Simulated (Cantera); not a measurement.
An isothermal, constant-pressure homogeneous reactor starts with C₂H₄ : O₂ : N₂ = 0.015 : 0.015 : 1 (molar parts), equivalence ratio 3.0, at 1098 K and 1.00 bar.

Cantera simulation using GRI-Mech 3.0 (53 species, 325 reactions); the numbers are that mechanism's predictions, not measurements. GRI-Mech 3.0 was tuned for natural gas; its chemistry of ethylene as a main component is partial and can be far from experiment.

x: mole fraction; the columns are a selection and need not sum to one.

```json
[
 {"t (s)": "0.000800", "x C₂H₄": "0.0146", "x O₂": "0.0146", "x H₂": "6.06e-9", "x CH₂O": "1.93e-12", "x CH₂CO": "3.68e-12"},
 {"t (s)": "0.00213", "x C₂H₄": "0.0146", "x O₂": "0.0146", "x H₂": "1.61e-8", "x CH₂O": "1.29e-11", "x CH₂CO": "2.44e-11"},
 {"t (s)": "0.00566", "x C₂H₄": "0.0146", "x O₂": "0.0146", "x H₂": "4.33e-8", "x CH₂O": "3.75e-10", "x CH₂CO": "7.04e-10"},
 {"t (s)": "0.0150", "x C₂H₄": "0.0100", "x O₂": "0.00908", "x H₂": "0.00198", "x CH₂O": "0.000603", "x CH₂CO": "(withheld)"},
 {"t (s)": "0.0400", "x C₂H₄": "0.00500", "x O₂": "0.00164", "x H₂": "0.00599", "x CH₂O": "0.000118", "x CH₂CO": "(withheld)"},
 {"t (s)": "0.106", "x C₂H₄": "0.00397", "x O₂": "0.000471", "x H₂": "0.00703", "x CH₂O": "3.51e-5", "x CH₂CO": "(withheld)"},
 {"t (s)": "0.283", "x C₂H₄": "0.00339", "x O₂": "0.000109", "x H₂": "0.00759", "x CH₂O": "8.96e-6", "x CH₂CO": "(withheld)"},
 {"t (s)": "0.752", "x C₂H₄": "0.00303", "x O₂": "2.74e-5", "x H₂": "0.00794", "x CH₂O": "2.25e-6", "x CH₂CO": "(withheld)"},
 {"t (s)": "2.00", "x C₂H₄": "0.00277", "x O₂": "7.38e-6", "x H₂": "0.00820", "x CH₂O": "5.93e-7", "x CH₂CO": "(withheld)"},
 {"t (s)": "5.32", "x C₂H₄": "0.00252", "x O₂": "1.59e-6", "x H₂": "0.00846", "x CH₂O": "1.27e-7", "x CH₂CO": "(withheld)"},
 {"t (s)": "14.1", "x C₂H₄": "0.00221", "x O₂": "1.28e-7", "x H₂": "0.00877", "x CH₂O": "1.05e-8", "x CH₂CO": "(withheld)"},
 {"t (s)": "37.6", "x C₂H₄": "0.00185", "x O₂": "4.42e-10", "x H₂": "0.00915", "x CH₂O": "3.88e-10", "x CH₂CO": "8.01e-8"},
 {"t (s)": "100", "x C₂H₄": "0.00166", "x O₂": "<1e-12", "x H₂": "0.00941", "x CH₂O": "3.51e-10", "x CH₂CO": "8.38e-8"}
]
```

Task: Some entries are withheld; supply them.

Result: 
- 0.0150, x CH₂CO: 0.00100
- 0.0400, x CH₂CO: 0.000438
- 0.106, x CH₂CO: 0.000208
- 0.283, x CH₂CO: 9.06e-5
- 0.752, x CH₂CO: 3.44e-5
- 2.00, x CH₂CO: 1.16e-5
- 5.32, x CH₂CO: 2.84e-6
- 14.1, x CH₂CO: 2.97e-7
